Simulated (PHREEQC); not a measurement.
Part of a PHREEQC output (ion-association model, phreeqc.dat) (species under 1e-09 mol/kgw left out):

```
Initial solution 1.

-----------------------------Solution composition------------------------------

	Elements           Molality       Moles

	K                 1.940e-03   1.940e-03
	N(-3)             4.800e-02   4.800e-02
	S(6)              9.700e-04   9.700e-04

----------------------------Description of solution----------------------------

                                       pH  =  10.958      Charge balance
                                       pe  =   4.000
    Specific Conductance (µS/cm,  25°C)  = 530
                        Density (g/cm³)  =   0.99686
                               Volume (L)  =   1.00416
                        Activity of water  =   0.999
                 Ionic strength (mol/kgw)  =   3.855e-03
                       Mass of water (kg)  =   1.000e+00
                 Total alkalinity (eq/kg)  =   4.800e-02
                       Temperature (°C)  =  25.00
                  Electrical balance (eq)  =   8.882e-14
 Percent error, 100*(Cat-|An|)/(Cat+|An|)  =   0.00
                               Iterations  =   8
                                  Total H  = 1.111584e+02
                                  Total O  = 5.551108e+01

----------------------------Distribution of species----------------------------

                                               Log       Log       Log    mole V
   Species          Molality    Activity  Molality  Activity     Gamma  cm³/mol

   OH-             9.834e-04   9.187e-04    -3.007    -3.037    -0.030     -4.08
   H2O             5.551e+01   9.991e-01     1.744    -0.000     0.000     18.07
K             1.940e-03
   K+              1.930e-03   1.803e-03    -2.714    -2.744    -0.030      9.04
   KSO4-           9.872e-06   9.245e-06    -5.006    -5.034    -0.029     34.13
N(-3)         4.800e-02
   NH3             4.702e-02   4.706e-02    -1.328    -1.327     0.000     24.42
   NH4+            9.743e-04   9.090e-04    -3.011    -3.041    -0.030     17.99
   NH4SO4-         9.138e-06   8.543e-06    -5.039    -5.068    -0.029     37.65
S(6)          9.700e-04
   SO4-2           9.510e-04   7.296e-04    -3.022    -3.137    -0.115     14.63
   KSO4-           9.872e-06   9.245e-06    -5.006    -5.034    -0.029     34.13
   NH4SO4-         9.138e-06   8.543e-06    -5.039    -5.068    -0.029     37.65

------------------------------Saturation indices-------------------------------

  Phase               SI** log IAP   log K(298 K,   1 atm)

  H2(g)           -29.97    -33.07   -3.10  H2
  H2O(g)           -1.50     -0.00    1.50  H2O
  NH3(g)           -3.12     -1.33    1.80  NH3
  O2(g)           -23.36    -26.25   -2.89  O2

**For a gas, SI = log10(fugacity). Fugacity = pressure * phi / 1 atm.
  For ideal gases, phi = 1.
```

**Question.** What share of the S does its main species hold, and what mean charge does dissolved S carry?

**Answer.** SO4-2 holds 98 % of the S; over all its species the charge per S is -1.98.

This is a speciation only: nothing precipitates in the calculation. Rows of some solids may be left out of the saturation table. The pe isn't typed and stays at its default of 4, so the indices of metals, sulfur and redox gases mean little.
